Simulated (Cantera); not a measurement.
A perfectly stirred reactor is fed with C2H4 : O2 : N2 = 0.016 : 0.0089 : 1 (molar parts), equivalence ratio 5.4, at 10.0 bar; it is held at 1050 K, and followed from long to short residence time.

Cantera simulation using GRI-Mech 3.0 (53 species, 325 reactions); the numbers are that mechanism's predictions, not measurements. GRI-Mech 3.0 was tuned for natural gas; its chemistry of ethylene as a main component is partial and can be far from experiment. GRI-Mech 3.0 stops at C3 and has no aromatics, soot or wall deposition, so with more carbon than oxygen in the feed, carbon stays in small species such as C2H2 where larger ones or solid carbon would form.

One state of this run: x C2H4 = 0.0116; x O2 = 0.00345; x CH2CO = 0.000713; x HCO = 2.25e-7; x H = 9.44e-7. x: mole fraction; the columns are a selection and need not sum to one.

### Question
Which value of τ (s) does it belong to?
A. 0.021
B. 0.0016
C. 3.7
D. 0.0037

### Answer
B, 0.0016
